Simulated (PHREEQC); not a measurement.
PHREEQC input (ion-association model, phreeqc.dat):

```
SOLUTION 1
  temp 25
  units mg/L
  pH 3.4
  pe 9.1
  Na 149
  K 5.9
  Ca 38.5
  Mg 44.8
  Cl 60.5 charge
  S(6) 518 as SO4
  Sr 0.218
  Si 21.2 as SiO2
END
```

Output (species under 1e-12 mol/kgw left out):

```
Initial solution 1.

-----------------------------Solution composition------------------------------

	Elements           Molality       Moles

	Ca                9.614e-04   9.614e-04
	Cl                2.024e-03   2.024e-03  Charge balance
	K                 1.510e-04   1.510e-04
	Mg                1.844e-03   1.844e-03
	Na                6.487e-03   6.487e-03
	S(6)              5.397e-03   5.397e-03
	Si                3.531e-04   3.531e-04
	Sr                2.490e-06   2.490e-06

----------------------------Description of solution----------------------------

                                       pH  =   3.400
                                       pe  =   9.100
    Specific Conductance (µS/cm,  25°C)  = 1384
                        Density (g/cm³)  =   0.99782
                               Volume (L)  =   1.00305
                        Activity of water  =   1.000
                 Ionic strength (mol/kgw)  =   1.772e-02
                       Mass of water (kg)  =   1.000e+00
                 Total alkalinity (eq/kg)  =  -5.639e-04
                       Temperature (°C)  =  25.00
                  Electrical balance (eq)  =  -5.506e-12
 Percent error, 100*(Cat-|An|)/(Cat+|An|)  =  -0.00
                               Iterations  =   8
                                  Total H  = 1.110144e+02
                                  Total O  = 5.552922e+01

----------------------------Distribution of species----------------------------

                                               Log       Log       Log    mole V
   Species          Molality    Activity  Molality  Activity     Gamma  cm³/mol

   H+              4.454e-04   3.981e-04    -3.351    -3.400    -0.049      0.00
   OH-             2.911e-11   2.542e-11   -10.536   -10.595    -0.059     -3.99
   H2O             5.551e+01   9.997e-01     1.744    -0.000     0.000     18.07
Ca            9.614e-04
   Ca+2            7.476e-04   4.506e-04    -3.126    -3.346    -0.220    -17.84
   CaSO4           2.131e-04   2.140e-04    -3.671    -3.670     0.002      7.50
   CaHSO4+         6.388e-07   5.599e-07    -6.195    -6.252    -0.057     (0)
Cl            2.024e-03
   Cl-             2.024e-03   1.770e-03    -2.694    -2.752    -0.058     18.17
K             1.510e-04
   K+              1.483e-04   1.295e-04    -3.829    -3.888    -0.059      9.10
   KSO4-           2.758e-06   2.431e-06    -5.559    -5.614    -0.055     34.20
Mg            1.844e-03
   Mg+2            1.337e-03   8.140e-04    -2.874    -3.089    -0.215    -21.52
   MgSO4           5.076e-04   5.096e-04    -3.295    -3.293     0.002      5.84
   MgOH+           8.383e-12   7.422e-12   -11.077   -11.129    -0.053     (0)
Na            6.487e-03
   Na+             6.401e-03   5.625e-03    -2.194    -2.250    -0.056     -1.33
   NaSO4-          8.543e-05   7.528e-05    -4.068    -4.123    -0.055     14.62
S(6)          5.397e-03
   SO4-2           4.469e-03   2.671e-03    -2.350    -2.573    -0.224     14.90
   MgSO4           5.076e-04   5.096e-04    -3.295    -3.293     0.002      5.84
   CaSO4           2.131e-04   2.140e-04    -3.671    -3.670     0.002      7.50
   HSO4-           1.179e-04   1.034e-04    -3.928    -3.986    -0.057     40.37
   NaSO4-          8.543e-05   7.528e-05    -4.068    -4.123    -0.055     14.62
   KSO4-           2.758e-06   2.431e-06    -5.559    -5.614    -0.055     34.20
   CaHSO4+         6.388e-07   5.599e-07    -6.195    -6.252    -0.057     (0)
   SrSO4           5.943e-07   5.967e-07    -6.226    -6.224     0.002     24.24
Si            3.531e-04
   H4SiO4          3.531e-04   3.546e-04    -3.452    -3.450     0.002     52.08
   H3SiO4-         1.500e-10   1.313e-10    -9.824    -9.882    -0.058     28.07
Sr            2.490e-06
   Sr+2            1.896e-06   1.146e-06    -5.722    -5.941    -0.219    -17.49
   SrSO4           5.943e-07   5.967e-07    -6.226    -6.224     0.002     24.24

------------------------------Saturation indices-------------------------------

  Phase               SI** log IAP   log K(298 K,   1 atm)

  Celestite        -1.86     -8.51   -6.66  SrSO4
  Chalcedony        0.10     -3.45   -3.55  SiO2
  Chrysotile      -27.97      4.23   32.20  Mg3Si2O5(OH)4
  Gypsum           -1.34     -5.92   -4.58  CaSO4:2H2O
  H2(g)           -25.05    -28.15   -3.10  H2
  H2O(g)           -1.50     -0.00    1.50  H2O
  Halite           -6.57     -5.00    1.57  NaCl
  O2(g)           -33.19    -36.08   -2.89  O2
  Quartz            0.53     -3.45   -3.98  SiO2
  Sepiolite       -18.69     -2.93   15.76  Mg2Si3O7.5OH:3H2O
  Sepiolite(d)    -21.59     -2.93   18.66  Mg2Si3O7.5OH:3H2O
  SiO2(a)          -0.74     -3.45   -2.71  SiO2
  Sylvite          -7.54     -6.64    0.90  KCl
  Talc            -24.07     -2.67   21.40  Mg3Si4O10(OH)2

**For a gas, SI = log10(fugacity). Fugacity = pressure * phi / 1 atm.
  For ideal gases, phi = 1.
```

No solid was allowed to form. Examples of supersaturated solids here: Quartz (slow to form), Chalcedony (slow to form). Others may be too. Species that the database lacks are ignored. Rows of some solids may be left out of the saturation table.
